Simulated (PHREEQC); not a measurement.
0.23 mol of Pyrite (FeS2) reacts with 1 kg of water holding 0.0027 mol/kgw Na2CO3 at 25 °C by the database's rate law, with log area -0.1 (m² per mol), exponents 0.67, 0.5 (O2) and -0.11 (H+). O2 is buffered at 0.21 atm. No CO2 enters from the air. Precipitation was switched off in this run.

Computed with PHREEQC (ion-association model, phreeqc.dat).

Predict dissolved Fe (mol/kgw) at time (s) = 4000, 40000, 100000, 159000, 252000.


| time (s) | dissolved Fe (mol/kgw) |
|---|---|
| 4000 | 1.16e-6 |
| 40000 | 1.16e-5 |
| 100000 | 2.87e-5 |
| 159000 | 4.55e-5 |
| 252000 | 7.16e-5 |

Along this series the solution becomes supersaturated in solids that the run did not let form, among them Fe(OH)3(a).
